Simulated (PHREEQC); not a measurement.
Predominance of Cd at 25 °C: total Cd 1e-05 mol/kgw, S(6) 0.018, in an inert sodium salt; pH is set by adding NaOH or an inert acid, and the ionic strength runs from 0.17 to 0.69 mol/kgw over the map. No CO2 enters from the air. The second axis is log10 of total C(4) in mol/kgw; Cd is present as Cd, under 0.21 atm of O2. Solids allowed: Cd(OH)2, Otavite. Others were left out.  Each point names the form that holds most of the Cd.

Model: ion-association model, wateq4f.dat, run in PHREEQC.

```
log total C(4) | pH from 1 to 13 in steps of 1
    -1 | aaaaabbbbbbcc
 -1.33 | aaaaaabbbbbcc
 -1.67 | aaaaaabbbbbcc
    -2 | aaaaaabbbbbcc
 -2.33 | aaaaaabbbbbcc
 -2.67 | aaaaaabbbbbcc
    -3 | aaaaaaabbbccc
 -3.33 | aaaaaaabbbccc
 -3.67 | aaaaaaabbbccc
    -4 | aaaaaaaabbccc
 -4.33 | aaaaaaaabbccc
 -4.67 | aaaaaaaaabccc
    -5 | aaaaaaaaacccc
```

Key: a = Cd+2, b = Otavite (solid), c = Cd(OH)2 (solid).

Phases and species missing from the database can't appear, and slow reactions may keep a real system off this map.
